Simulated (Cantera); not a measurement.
Source: NASA polynomial tables (part measured, part estimated), evaluated in Cantera. Values are per mole of reaction as written; species without (g) are pure solids or liquids, kept so even where they would boil at 1 bar. VN: taken at fixed stoichiometry.

2 V + 2 NH₃(g) + 2 O₃(g) ⇌ 2 VN + 3 H₂O₂(g), with ΔH° = -1034.9 kJ and ΔS° = -143.3 J/K at 300 K.

### Question
How far is the shortcut ΔG° ≈ ΔH°(300 K) − T·ΔS°(300 K) from the full temperature-dependent value at 423, 623, 823, 1023, 1223, 1423, 1623, 1823, 2023 K?

### Answer
| T (K) | shortcut (kJ) | full (kJ) | difference (kJ) | difference in log10 K |
|---|---|---|---|---|
| 423 | -974.3 | -974.5 | 0.1 | -0.02 |
| 623 | -945.7 | -946.6 | 0.9 | -0.08 |
| 823 | -917.0 | -919.5 | 2.5 | -0.16 |
| 1023 | -888.4 | -892.9 | 4.5 | -0.23 |
| 1223 | -859.7 | -866.7 | 7.0 | -0.30 |
| 1423 | -831.1 | -840.9 | 9.8 | -0.36 |
| 1623 | -802.4 | -815.3 | 12.9 | -0.42 |
| 1823 | -773.8 | -789.9 | 16.1 | -0.46 |
| 2023 | -745.1 | -764.3 | 19.2 | -0.50 |
The shortcut ignores the heat-capacity change of the reaction.
